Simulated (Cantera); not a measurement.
Feed: 1 mol Pb, 4.5 mol NH3, 19 mol CO, held at 825 Torr.

Cantera equilibrium calculation (NASA polynomials, part measured and part estimated; ideal gas, pure solids and liquids). Candidate condensed phases: C, C6H6, C7H8, C8H18, H2O, Pb, PbO, PbO2, Pb3O4; 139 gas species. The numbers say what is thermodynamically allowed, not how fast it happens.

Task: At 1048 K, list the 4 most abundant gas species with their mole fractions, and the condensed phases.

Result: CO 0.568, H2 0.233, N2 0.0891, CO2 0.0788. Condensed: C(graphite) + Pb(l).
